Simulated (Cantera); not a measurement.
Source: NASA polynomial tables (part measured, part estimated), evaluated in Cantera. Values are per mole of reaction as written; species without (g) are pure solids or liquids, kept so even where they would boil at 1 bar.

Q: Between 300 and 723 K, where is each reaction favourable under standard conditions?
- N(g) + 4 HCl(g) + 3 Li → 3 LiCl + NH4Cl

A: 
- N(g) + 4 HCl(g) + 3 Li → 3 LiCl + NH4Cl: ΔG° is -1428 kJ at 300 K and -1129 kJ at 723 K; it stays negative (K > 1). ΔH° is -1632 kJ and ΔS° -696 J/K at 723 K.
